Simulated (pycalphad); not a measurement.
All values are pycalphad results on the COST 507 light-alloy database (1999) (1 atm), not direct measurements. The database dates from 1999; later assessments differ in places, in temperatures and in the compounds included.

Task: Which phases does V-31 at.% Zr hold at 1577 K, with what compositions and amounts?

Result: BCC_A2 with 4.6 at.% Zr and LIQUID with 48.3 at.% Zr. The lever rule gives (31 − 4.6)/(48.3 − 4.6) = 0.60 of LIQUID and 0.40 of BCC_A2.

Task: Which phases does V-21 at.% Zr hold at 1070 K, with what compositions and amounts?

Result: BCC_A2 with 0.89 at.% Zr and V2ZR with 33.3 at.% Zr. The lever rule gives (21 − 0.9)/(33.3 − 0.9) = 0.62 of V2ZR and 0.38 of BCC_A2.

Task: Which phases does V-78 at.% Zr hold at 1767 K, with what compositions and amounts?

Result: LIQUID with 71.3 at.% Zr and BCC_A2 with 90.2 at.% Zr. The lever rule gives (78 − 71.3)/(90.2 − 71.3) = 0.35 of BCC_A2 and 0.65 of LIQUID.

Task: Which phases does V-23 at.% Zr hold at 1228 K, with what compositions and amounts?

Result: BCC_A2 with 1.7 at.% Zr and V2ZR with 33.3 at.% Zr. The lever rule gives (23 − 1.7)/(33.3 − 1.7) = 0.67 of V2ZR and 0.33 of BCC_A2.

Database names, with the compositions (at.%) that they take in these runs: V2ZR: V 67 Zr 33. BCC_A2 is bcc.
